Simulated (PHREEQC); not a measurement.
PHREEQC input (ion-association model, phreeqc.dat):

```
SOLUTION 1
  temp 25
  units mol/kgw
  pH 7 charge
  F 0.541
  N(-3) 0.26
END
```

Output (species under 1e-08 mol/kgw left out):

```
Initial solution 1.

-----------------------------Solution composition------------------------------

	Elements           Molality       Moles

	F                 5.410e-01   5.410e-01
	N(-3)             2.600e-01   2.600e-01

----------------------------Description of solution----------------------------

                                       pH  =   2.938      Charge balance
                                       pe  =   4.000
    Specific Conductance (µS/cm,  25°C)  = 21864
                        Density (g/cm³)  =   1.00309
                               Volume (L)  =   1.01212
                        Activity of water  =   0.988
                 Ionic strength (mol/kgw)  =   2.615e-01
                       Mass of water (kg)  =   1.000e+00
                 Total alkalinity (eq/kg)  =  -2.810e-01
                       Temperature (°C)  =  25.00
                  Electrical balance (eq)  =   2.723e-16
 Percent error, 100*(Cat-|An|)/(Cat+|An|)  =   0.00
                               Iterations  =   8
                                  Total H  = 1.123334e+02
                                  Total O  = 5.550622e+01

----------------------------Distribution of species----------------------------

                                               Log       Log       Log    mole V
   Species          Molality    Activity  Molality  Activity     Gamma  cm³/mol

   H+              1.464e-03   1.153e-03    -2.835    -2.938    -0.104      0.00
   H2O             5.551e+01   9.881e-01     1.744    -0.005     0.000     18.07
F             5.410e-01
   HF              1.752e-01   1.861e-01    -0.756    -0.730     0.026     12.50
   F-              1.571e-01   1.077e-01    -0.804    -0.968    -0.164     -0.86
   HF2-            1.043e-01   7.688e-02    -0.982    -1.114    -0.133     22.51
N(-3)         2.600e-01
   NH4+            2.600e-01   1.703e-01    -0.585    -0.769    -0.184     18.29
   NH3             7.930e-08   8.422e-08    -7.101    -7.075     0.026     24.42

------------------------------Saturation indices-------------------------------

  Phase               SI** log IAP   log K(298 K,   1 atm)

  H2(g)           -13.93    -17.03   -3.10  H2
  H2O(g)           -1.51     -0.01    1.50  H2O
  NH3(g)           -8.87     -7.07    1.80  NH3
  O2(g)           -55.44    -58.34   -2.89  O2

**For a gas, SI = log10(fugacity). Fugacity = pressure * phi / 1 atm.
  For ideal gases, phi = 1.
```

No solid was allowed to form. Rows of some solids may be left out of the saturation table. The pe isn't typed and stays at its default of 4, so the indices of metals, sulfur and redox gases mean little. The printed conductance leaves out ions that have no diffusion coefficient in the database.
